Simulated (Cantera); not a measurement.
Feed: 1 mol CF4, 0.24 mol F2, at 0.133 bar.

Equilibrium computed with Cantera from the NASA thermochemical tables; the gas is ideal and each condensed phase is pure. Candidate condensed phases: C; 13 gas species. Kinetics and transport are ignored. All values below are at 3225 K.

Base state: F 0.769, CF2 0.121, CF 0.0976, C3 0.00782, C 0.00198, C2 0.00117, CF3 0.000671, C5 0.000137 (mole fractions); condensed: gas only.

**Question.** What changes in the equilibrium state with this change: F2 from 0.24 to 0.013 mol?

**Answer.** 
```json
[
 {"species": "F", "before": "0.769", "after": "0.748"},
 {"species": "CF2", "before": "0.121", "after": "0.129"},
 {"species": "CF", "before": "0.0976", "after": "0.107"},
 {"species": "C3", "before": "0.00782", "after": "0.0112"},
 {"species": "C5", "before": "0.000137", "after": "0.000249"},
 {"species": "C4", "before": "3.44e-5", "after": "5.54e-5"},
 {"species": "C2", "before": "0.00117", "after": "0.00148"},
 {"species": "C2F2", "before": "8.76e-5", "after": "0.000105"}
]
```
